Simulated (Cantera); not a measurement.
Input: 1 mol Fe, 3.8 mol NH₃, 4 mol CO, held at 1475 K and 7.50 mbar.

Cantera equilibrium calculation (NASA polynomials, part measured and part estimated; ideal gas, pure solids and liquids). Candidate condensed phases: C, C₆H₆, C₇H₈, C₈H₁₈, Fe, Fe(CO)₅, FeO, Fe(OH)₂, Fe(OH)₃, Fe₂O₃, Fe₃O₄, H₂O; 140 gas species. The numbers say what is thermodynamically allowed, not how fast it happens.

Base state: H₂ 0.491, CO 0.345, N₂ 0.164, H 0.000105, HCN 2.85e-5, H₂O 2.31e-5, Fe 1.16e-5 (mole fractions); condensed: Fe(γ).

**Question.** What changes in the equilibrium state with this change: temperature from 1475 K to 1800 K?

**Answer.** 
| species | before | after |
|---|---|---|
| H₂ | 0.491 | 0.487 |
| CO | 0.345 | 0.343 |
| N₂ | 0.164 | 0.163 |
| Fe | 1.16e-5 | 0.00393 |
| H | 0.000105 | 0.00289 |
| HCN | 2.85e-5 | 2.65e-5 |
| H₂O | 2.31e-5 | 2.33e-5 |
| Fe(γ), mol | 1.000 | 0 |
| Fe(δ), mol | 0 | 0.954 |
